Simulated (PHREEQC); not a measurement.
Na2CO3 is added in steps, without added water, to 1 kg of water holding 0.017 mol NH4Cl and 0.015 mol K2HPO4, at 90 °C. O2 is buffered at 0.21 atm. CO2 is held at log p = -1 (atm). The run lets Halite, Sylvite precipitate or redissolve, and no other solid.

Base run: PHREEQC, ion-association model, phreeqc.dat. Each further column changes one thing. The table gives H2PO4- (mol/kgw).

```
Na2CO3 added (mol)      base  metal-ligand complexes left out  Debye-Hückel limiting law  all activity coefficients set to 1  Davies equation for every ion
------------------  --------  -------------------------------  -------------------------  ----------------------------------  -----------------------------
0                    0.00659                          0.00664                    0.00615                             0.00777                        0.00657
0.003                0.00471                          0.00477                    0.00422                             0.00601                        0.00469
0.00525              0.00375                          0.00380                    0.00327                             0.00502                        0.00373
0.00825              0.00287                          0.00290                    0.00243                             0.00403                        0.00286
0.01125              0.00228                          0.00230                    0.00188                             0.00333                        0.00227
0.0135               0.00196                          0.00197                    0.00160                             0.00293                        0.00196
0.0165               0.00165                          0.00164                    0.00131                             0.00252                        0.00164
0.01875              0.00147                          0.00145                    0.00116                             0.00228                        0.00146
0.02175              0.00128                          0.00125                   0.000991                             0.00203                        0.00128
0.02475              0.00113                          0.00109                   0.000864                             0.00183                        0.00113
0.027                0.00105                         0.000996                   0.000788                             0.00170                        0.00105
0.03                0.000949                         0.000890                   0.000703                             0.00157                       0.000950
```

Carbamate, which ammonia and carbonate form, is missing from the database. Constants without temperature data keep their 25 °C values here.
